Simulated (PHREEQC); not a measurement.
# Acid rinse or clean: speciation

Consider water at 30 °C with 0.0042 mol HBr, 0.053 mol AlCl3 and 0.00039 mol KCl per kg of water. Closed to the air; pH follows from the charge balance.

Equilibrium calculation in PHREEQC: ion-association model, phreeqc.dat.

Q: Give the saturation index SI = log(IAP/K) of Sylvite (KCl), Al(OH)3(a) (Al(OH)3), Gibbsite (Al(OH)3), before anything precipitates. Which could form?

A: Sylvite -5.47; Al(OH)3(a) -5.31; Gibbsite -2.67. All of them are undersaturated. (pH 2.48.)
